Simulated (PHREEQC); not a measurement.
Consider water at 20 °C with 130 mmol/kgw CdCl2, 0.57 mmol/kgw NiCl2, 0.55 mmol/kgw NaF and 25 mmol/kgw Cd(NO3)2. Closed to the air; pH follows from the charge balance.

The numbers come from PHREEQC with the ion-association model, wateq4f.dat.

Problem. Give the saturation index SI = log(IAP/K) of Ni(OH)2 (Ni(OH)2), Cd(OH)2 (Cd(OH)2), CdOHCl (CdOHCl), before anything precipitates. Which could form?

Solution. Ni(OH)2 -3.41; Cd(OH)2 -4.87; CdOHCl -1.32. All of them are undersaturated. (pH 5.40.)
